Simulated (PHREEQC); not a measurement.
Part of a PHREEQC output (ion-association model, phreeqc.dat) (species under 1e-09 mol/kgw left out):

```
Initial solution 1.

-----------------------------Solution composition------------------------------

	Elements           Molality       Moles

	C(4)              1.300e-02   1.300e-02
	Cl                5.500e-03   5.500e-03
	K                 5.500e-03   5.500e-03
	Na                2.600e-02   2.600e-02
	P                 1.550e-01   1.550e-01

----------------------------Description of solution----------------------------

                                       pH  =   1.730      Charge balance
                                       pe  =   4.000
    Specific Conductance (µS/cm,  25°C)  = 9801
                        Density (g/cm³)  =   1.00646
                               Volume (L)  =   1.01021
                        Activity of water  =   0.996
                 Ionic strength (mol/kgw)  =   5.340e-02
                       Mass of water (kg)  =   1.000e+00
                 Total alkalinity (eq/kg)  =  -1.290e-01
                       Total CO2 (mol/kg)  =   1.300e-02
                       Temperature (°C)  =  25.00
                  Electrical balance (eq)  =  -5.190e-11
 Percent error, 100*(Cat-|An|)/(Cat+|An|)  =  -0.00
                               Iterations  =  12
                                  Total H  = 1.114514e+02
                                  Total O  = 5.615222e+01

----------------------------Distribution of species----------------------------

                                               Log       Log       Log    mole V
   Species          Molality    Activity  Molality  Activity     Gamma  cm³/mol

   H+              2.190e-02   1.864e-02    -1.660    -1.730    -0.070      0.00
   H2O             5.551e+01   9.961e-01     1.744    -0.002     0.000     18.07
C(4)          1.300e-02
   CO2             1.299e-02   1.315e-02    -1.886    -1.881     0.005     34.43
   (CO2)2          3.137e-06   3.176e-06    -5.503    -5.498     0.005     68.87
   HCO3-           3.791e-07   3.127e-07    -6.421    -6.505    -0.084     24.99
   NaHCO3          3.708e-09   3.754e-09    -8.431    -8.426     0.005      1.80
Cl            5.500e-03
   Cl-             5.500e-03   4.455e-03    -2.260    -2.351    -0.091     18.26
K             5.500e-03
   K+              5.500e-03   4.447e-03    -2.260    -2.352    -0.092      9.17
   KHPO4-          1.383e-09   1.141e-09    -8.859    -8.943    -0.084     38.36
Na            2.600e-02
   Na+             2.600e-02   2.135e-02    -1.585    -1.671    -0.086     -1.20
   NaHPO4-         6.642e-09   5.479e-09    -8.178    -8.261    -0.084     37.35
   NaHCO3          3.708e-09   3.754e-09    -8.431    -8.426     0.005      1.80
P             1.550e-01
   H3PO4           1.071e-01   1.084e-01    -0.970    -0.965     0.005     47.41
   H2PO4-          4.790e-02   3.951e-02    -1.320    -1.403    -0.084     33.46
   HPO4-2          2.891e-07   1.316e-07    -6.539    -6.881    -0.342      7.46
   NaHPO4-         6.642e-09   5.479e-09    -8.178    -8.261    -0.084     37.35
   KHPO4-          1.383e-09   1.141e-09    -8.859    -8.943    -0.084     38.36

------------------------------Saturation indices-------------------------------

  Phase               SI** log IAP   log K(298 K,   1 atm)

  CO2(g)           -0.41     -1.88   -1.47  CO2
  H2(g)           -11.51    -14.61   -3.10  H2
  H2O(g)           -1.50     -0.00    1.50  H2O
  Halite           -5.59     -4.02    1.57  NaCl
  O2(g)           -60.27    -63.16   -2.89  O2
  Sylvite          -5.60     -4.70    0.90  KCl

**For a gas, SI = log10(fugacity). Fugacity = pressure * phi / 1 atm.
  For ideal gases, phi = 1.
```

Problem. What share of the P does its main species hold, and what mean charge does dissolved P carry?

Solution. H3PO4 holds 69 % of the P; over all its species the charge per P is -0.31.

No solid was allowed to form. Rows of some solids may be left out of the saturation table. The pe isn't typed and stays at its default of 4, so the indices of metals, sulfur and redox gases mean little.
